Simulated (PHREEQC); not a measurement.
Consider water at 80 °C with 0.048 mmol/kgw CaSO4 and 5 mmol/kgw Na2HPO4. Closed to the air; pH follows from the charge balance.

Equilibrium calculation in PHREEQC: ion-association model, wateq4f.dat.

```csv
quantity,before,after
pH,8.51,7.99
ionic strength (mol/kgw),0.0148,0.0147
HPO4-2 (mol/kgw),0.00478,0.00452
H2PO4- (mol/kgw),0.000123,0.000387
NaHPO4- (mol/kgw),5.43e-5,5.21e-5
SO4-2 (mol/kgw),4.62e-5,4.61e-5
SI of Gypsum (CaSO4:2H2O),-5.26,-5.01
SI of Hydroxyapatite (Ca5(PO4)3OH),+6.76,+5.84
```

Task: What was changed between the two runs?
A) diluted 100-fold with water
B) 0.00011 mol/kgw NaBF4 added
C) Na2HPO4 from 0.005 to 0.0075 mol/kgw
D) 0.0067 mol/kgw HF added

Result: B, 0.00011 mol/kgw NaBF4 added

Precipitation was switched off in this run. Some of these states are supersaturated (in Hydroxyapatite, Fluorapatite, for instance). H3PO4, which wateq4f.dat lacks, is added to it with the constant of phreeqc.dat. Away from 25 °C the constants follow the database's enthalpies or fits; those with neither stay at their 25 °C values. Real BF4- forms and hydrolyses slowly; the run takes it at equilibrium.
